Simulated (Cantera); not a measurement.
Predominance diagram of Fe at 800 K against the partial pressures of O2 and SO2 (log10, bar). Source: NASA polynomial tables (part measured, part estimated), evaluated in Cantera. Candidates: Fe(α), FeO(s), FeS(s), FeSO4(s), FeS2(s), Fe2O3(s), Fe2(SO4)3(s), Fe3O4(s). Only these pure phases compete in this equilibrium. FeO, FeS: taken at fixed stoichiometry.

Question: Which phase is stable at these pairs, and which metal-bearing vapour leads over it? (-20.7, -5.3); (-7.3, -5.3); (-7.3, -7.9); (-10.7, -5.3); (-14, -5.3); (-0.7, -7.9); (-19, -23.7)

Answer: 
```
log p(O2)  log p(SO2)     phase  chief vapour  log p (bar)
---------  ----------  --------  ------------  -----------
-20.7            -5.3  Fe3O4(s)            Fe        -23.9
-7.3             -5.3  Fe2O3(s)           FeO        -28.9
-7.3             -7.9  Fe2O3(s)           FeO        -28.9
-10.7            -5.3  Fe2O3(s)           FeO        -28.0
-14              -5.3  Fe2O3(s)           FeO        -27.2
-0.7             -7.9  Fe2O3(s)           FeO        -30.5
-19             -23.7  Fe3O4(s)            Fe        -25.1
```
